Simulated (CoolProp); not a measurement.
A single-stage vapour-compression cycle with the fluid: evaporating at 267.15 K (dew point), condensing at 311.15 K (bubble point), superheat 2 K, subcooling 5 K, compressor efficiency 0.9, no pressure losses. The same conditions are run with several fluids, on thermodynamics alone (safety and materials aside).

Model: reference Helmholtz-energy equation of state of each fluid (propylene: Lemmon 2013; trans-2-butene: Lemmon 2005; neopentane: Lemmon 2006; R1234ze(E): Thol 2016; R141b: Lemmon 2006; R404A: Lemmon 2003), in CoolProp. Blends and air are pseudo-pure fits.

Task: Rank propylene, trans-2-butene, neopentane, R1234ze(E), R141b, R404A by cooling COP, highest first.

Result: R141b (4.92), trans-2-butene (4.80), neopentane (4.63), R1234ze(E) (4.54), propylene (4.48), R404A (4.14)

```tsv
fluid	pressure ratio	discharge temperature (K)	refrigerating effect (kJ/kg)	volumetric capacity (kJ/m³)
propylene	3.24	326.6	290	2960
trans-2-butene	4.48	319.1	326	653
neopentane	4.57	311.2	243	449
R1234ze(E)	4.20	314.3	137	1280
R141b	5.86	325.3	197	222
R404A	3.53	320.7	116	2870
```

The compression ends wet for: neopentane.
